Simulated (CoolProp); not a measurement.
R1123 at 270.68 K and 0.38 MPa is compressed adiabatically to 1.14 MPa with isentropic efficiency 0.9. Each further row changes one setting.

Computed with CoolProp (reference Helmholtz-energy equation of state, Akasaka 2020).

| case | work (kJ/kg) | final temperature (K) | final density (kg/m³) |
|---|---|---|---|
| as stated | 33.1 | 317.9 | 39.7 |
| efficiency 1 | 29.8 | 314.6 | 40.3 |
| efficiency 0.65 | 45.8 | 331.0 | 37.5 |
